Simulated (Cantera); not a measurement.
Cantera with NASA thermochemical tables; ideal gases at 1 bar, condensed phases pure. Values are per mole of reaction as written; species without (g) are pure solids or liquids, kept so even where they would boil at 1 bar. NbO: taken at fixed stoichiometry.

Problem. Between 2123 and 2223 K, where is each reaction favourable under standard conditions?
- 2 Nb + 5 H2O(g) = Nb2O5 + 5 H2(g)
- H2(g) + 2 NbO = H2O2(g) + 2 Nb

Solution. 
- 2 Nb + 5 H2O(g) = Nb2O5 + 5 H2(g): ΔG° is -386 kJ at 2123 K and -382 kJ at 2223 K; it stays negative (K > 1). ΔH° is -459 kJ and ΔS° -35 J/K at 2223 K.
- H2(g) + 2 NbO = H2O2(g) + 2 Nb: ΔG° is 564 kJ at 2123 K and 560 kJ at 2223 K; it stays positive (K < 1). ΔH° is 502 kJ and ΔS° -26 J/K at 2223 K.
